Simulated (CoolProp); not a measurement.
A single-stage vapour-compression cycle with the fluid: evaporating at 283.15 K (dew point), condensing at 314.15 K (bubble point), superheat 0 K, subcooling 2 K, compressor efficiency 0.8, no pressure losses. The same conditions are run with several fluids, on thermodynamics alone (safety and materials aside).

Computed with CoolProp (reference Helmholtz-energy equation of state of each fluid (R11: Jacobsen 1992; R113: Marx 1992; R1233zd(E): Akasaka 2022; sulfur dioxide: Gao 2016; R1234yf: Lemmon 2022; neopentane: Lemmon 2006)).

| fluid | cooling COP | pressure ratio | discharge temperature (K) | refrigerating effect (kJ/kg) | volumetric capacity (kJ/m³) |
|---|---|---|---|---|---|
| R11 | 6.74 | 2.97 | 326.8 | 161 | 584 |
| R113 | [?] | 3.39 | 314.8 | [?] | 250 |
| R1233zd(E) | [?] | 3.02 | 318.4 | [?] | 693 |
| sulfur dioxide | 6.57 | 2.82 | 365.4 | 331 | [?] |
| R1234yf | 6.01 | 2.39 | 315.3 | [?] | 2820 |
| neopentane | 6.39 | 2.69 | 314.1 | 248 | 822 |

Q: Complete the blanks.

A: 
- R113, cooling COP: 6.62
- R113, refrigerating effect (kJ/kg): 129
- R1233zd(E), cooling COP: 6.59
- R1233zd(E), refrigerating effect (kJ/kg): 164
- sulfur dioxide, volumetric capacity (kJ/m³): 2180
- R1234yf, refrigerating effect (kJ/kg): 116

The compression ends wet for: neopentane.
